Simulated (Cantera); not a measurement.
A closed system holds: 1 mol Fe₂O₃, a varied amount of CO, held at 460 Pa.

Cantera equilibrium calculation (NASA polynomials, part measured and part estimated; ideal gas, pure solids and liquids). Candidate condensed phases: C, Fe, Fe(CO)₅, FeO, Fe₂O₃, Fe₃O₄; 15 gas species. Each liquid is taken as pure. Mutual solubility and eutectic melting of coexisting phases are not modelled. The tables' stoichiometric FeO is somewhat more stable than real wüstite, so its field is too wide. FeO: taken at fixed stoichiometry. Kinetics and transport are ignored.

Stable condensed phases, one row left out:

```
T in K \ n(CO) in mol
         0.89  3.4  5.9  8.5   11   13   16
   2550     A    A    A    A    A    A    A
   2450     B    A    A    A    A    A    A
   2350     B    B    A    A    A    A    A
   2250     B    B    B    A    A    A    A
   2050     B    B    B    B    B    B    B
   1950     B    B    B    B    B    B    B
   1850     C    B    B    B    B    D    D
   1750     C    B    B    B    D    D    D
```

A: gas only; B: FeO; C: FeO + Fe₃O₄; D: Fe + FeO.

**Question.** Give the row for 2150 K.

**Answer.** 0.89: FeO; 3.4: FeO; 5.9: FeO; 8.5: FeO; 11: FeO; 13: FeO; 16: gas only.
